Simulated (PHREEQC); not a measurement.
Synthetic water in mg/kgw, 25 °C, pH 6.37, pe 2.5:

| constituent | mg/kgw |
|---|---|
| Na | 54.4 |
| K | 52.7 |
| Ca | 339 |
| Mg | 20.5 |
| Cl | 304 |
| S(6) as SO4 | 221 |
| Alkalinity as HCO3 | 535 |
| B | 0.0505 |
| Si as SiO2 | 0.241 |
| Sr | 28.3 |
| Ba | 2.75 |

Valence states are taken as typed.

Equilibrium calculation in PHREEQC: ion-association model, phreeqc.dat.

Precipitation was switched off in this run.

Q: Estimate the ionic strength, specific conductance, charge-balance error.

A: ionic strength 0.0306 mol/kgw; specific conductance 2110 µS/cm; charge-balance error 2.6 %.

Q: In which forms is C present?

A: HCO3- 53 %, CO2 43 %, CaHCO3+ 2.7 % of the C.

The solution is supersaturated, for example in Barite, so a real one may precipitate; this is no full list.
